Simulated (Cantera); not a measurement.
# Ti(NMe2)4 + NH3 + N2 (titanium nitride, carbide and oxide coatings)

A closed system holds: 1 mol Ti(NMe2)4, 5.4 mol NH3, 75 mol N2, at 0.100 bar.

These are equilibrium values from Cantera (NASA tables, ideal gas, pure condensed phases), not measurements of a reactor. Candidate condensed phases: C, C6H6, C7H8, C8H18, Ti, TiC, TiN; 93 gas species. The feed counts by its element totals alone. TiN, TiC: taken at fixed stoichiometry. Condensed phases not in the tables: solid solutions among these carbides, nitrides and lower oxides. The numbers say what is thermodynamically allowed, not how fast it happens.

```
T (°C)  log p N2  log p H2  log p HCN  log p H  log p HNC  log p C2H2 (acetylene)  log p CH4  log p NH3  n C(graphite)  n TiN(s)  n TiC(s)
------  --------  --------  ---------  -------  ---------  ----------------------  ---------  ---------  -------------  --------  --------
1002       -1.10     -1.69      -5.18    -6.98      -7.33                   -8.11      -5.42      -6.95           7.99      1.00         0
1077       -1.10     -1.69      -4.88    -6.47      -6.89                   -7.60      -5.63      -7.08           7.98      1.00         0
1152       -1.10     -1.69      -4.61    -6.01      -6.50                   -7.15      -5.81      -7.20           7.97      1.00         0
1227       -1.10     -1.69      -4.37    -5.60      -6.14                   -6.74      -5.98      -7.30           7.96      1.00         0
1302       -1.10     -1.69      -4.15    -5.23      -5.83                   -6.37      -6.13      -7.39           7.93      1.00         0
1377       -1.10     -1.70      -3.96    -4.89      -5.54                   -6.04      -6.27      -7.48           7.88      1.00         0
1452       -1.10     -1.70      -3.78    -4.58      -5.27                   -5.73      -6.40      -7.56           6.82         0      1.00
1527       -1.10     -1.70      -3.61    -4.30      -5.03                   -5.46      -6.51      -7.63           6.74         0      1.00
1602       -1.10     -1.70      -3.46    -4.03      -4.81                   -5.20      -6.62      -7.70           6.62         0      1.00
```
log p: log10 of the partial pressure in bar; n: condensed amount in mol.

From 1002 °C to 1377 °C the condensed part is C(graphite) + TiN(s). From 1452 °C to 1602 °C the condensed part is C(graphite) + TiC(s).
